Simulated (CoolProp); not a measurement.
Acetone at 524.74 K and 11.4 MPa is throttled through a valve to 2.83 MPa with no heat exchange. Each further row changes one setting.

The numbers come from the reference Helmholtz-energy equation of state, Lemmon 2006 in CoolProp. It is a short technical equation, of lower accuracy than the large ones.

```json
[
 {"case": "as stated", "temperature change (K)": "-50.0", "final phase": "two-phase, vapour fraction 0.520", "final density (kg/m³)": "___"},
 {"case": "outlet pressure 0.849 MPa", "temperature change (K)": "___", "final phase": "two-phase, vapour fraction 0.802", "final density (kg/m³)": "___"},
 {"case": "outlet pressure 3.68 MPa", "temperature change (K)": "-33.0", "final phase": "___", "final density (kg/m³)": "205"}
]
```

Some entries are withheld; supply them.


- as stated, final density (kg/m³): 123
- outlet pressure 0.849 MPa, temperature change (K): -116.2
- outlet pressure 0.849 MPa, final density (kg/m³): 22.2
- outlet pressure 3.68 MPa, final phase: two-phase, vapour fraction 0.387
